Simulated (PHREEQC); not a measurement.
PHREEQC input (ion-association model, wateq4f.dat):

```
SOLUTION 1
  temp 25
  units mmol/kgw
  pH 7 charge
  Al 2.3
  Na 2.3
END
```

Output:

```
Initial solution 1.

-----------------------------Solution composition------------------------------

	Elements           Molality       Moles

	Al                2.300e-03   2.300e-03
	Na                2.300e-03   2.300e-03

----------------------------Description of solution----------------------------

                                       pH  =   8.529      Charge balance
                                       pe  =   4.000
                        Activity of water  =   1.000
                 Ionic strength (mol/kgw)  =   2.300e-03
                       Mass of water (kg)  =   1.000e+00
                 Total alkalinity (eq/kg)  =   9.200e-03
                       Temperature (°C)  =  25.00
                  Electrical balance (eq)  =   1.238e-12
 Percent error, 100*(Cat-|An|)/(Cat+|An|)  =   0.00
                               Iterations  =   7
                                  Total H  = 1.110216e+02
                                  Total O  = 5.551542e+01

----------------------------Distribution of species----------------------------

                                               Log       Log       Log    mole V
   Species          Molality    Activity  Molality  Activity     Gamma  cm³/mol

   OH-             3.568e-06   3.382e-06    -5.448    -5.471    -0.023     (0)
   H+              3.109e-09   2.960e-09    -8.507    -8.529    -0.021      0.00
   H2O             5.551e+01   9.999e-01     1.744    -0.000     0.000     18.07
Al            2.300e-03
   Al(OH)4-        2.297e-03   2.179e-03    -2.639    -2.662    -0.023     (0)
   Al(OH)3         3.420e-06   3.422e-06    -5.466    -5.466     0.000     (0)
   Al(OH)2+        7.239e-08   6.873e-08    -7.140    -7.163    -0.023     (0)
   AlOH+2          3.194e-11   2.596e-11   -10.496   -10.586    -0.090     (0)
   Al+3            1.206e-14   7.734e-15   -13.919   -14.112    -0.193     (0)
H(0)          1.239e-28
   H2              6.197e-29   6.201e-29   -28.208   -28.208     0.000     (0)
Na            2.300e-03
   Na+             2.300e-03   2.182e-03    -2.638    -2.661    -0.023     (0)
O(0)          2.167e-36
   O2              1.083e-36   1.084e-36   -35.965   -35.965     0.000     (0)

------------------------------Saturation indices-------------------------------

  Phase               SI** log IAP   log K(298 K,   1 atm)

  Al(OH)3(a)        0.67     11.47   10.80  Al(OH)3
  Boehmite          2.89     11.47    8.58  AlOOH
  Diaspore          4.60     11.47    6.88  AlOOH
  Gibbsite          3.36     11.47    8.11  Al(OH)3
  H2(g)           -25.06    -28.21   -3.15  H2
  H2O(g)           -1.51     -0.00    1.51  H2O
  O2(g)           -33.07    -35.96   -2.89  O2

**For a gas, SI = log10(fugacity). Fugacity = pressure * phi / 1 atm.
  For ideal gases, phi = 1.
```

Precipitation was switched off in this run. Examples of supersaturated solids here: Al(OH)3(a), Boehmite (slow to form). Others may be too. Rows of some solids may be left out of the saturation table. The pe isn't typed and stays at its default of 4, so the indices of metals, sulfur and redox gases mean little.
